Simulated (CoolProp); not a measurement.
A single-stage vapour-compression cycle with the fluid: evaporating at 217.15 K (dew point), condensing at 259.15 K (bubble point), superheat 0 K, subcooling 8 K, compressor efficiency 0.65, no pressure losses. The same conditions are run with several fluids, on thermodynamics alone (safety and materials aside).

Values from CoolProp's reference Helmholtz-energy equation of state of each fluid (ethylene: Smukala 2000; R1234ze(E): Thol 2016; R143a: Lemmon and Jacobsen 2000; vinyl chloride: Thol 2022; carbonyl sulfide: Lemmon 2006; R115: Lemmon 2016).

```tsv
fluid	cooling COP	pressure ratio	discharge temperature (K)	refrigerating effect (kJ/kg)	volumetric capacity (kJ/m³)
ethylene	2.59	3.39	311.4	299	4740
R1234ze(E)	3.03	8.65	290.8	173	160
R143a	2.99	5.96	296.1	187	592
vinyl chloride	2.98	8.40	354.7	339	142
carbonyl sulfide	2.95	5.46	355.7	272	710
R115	2.94	6.18	274.1	99.6	390
```
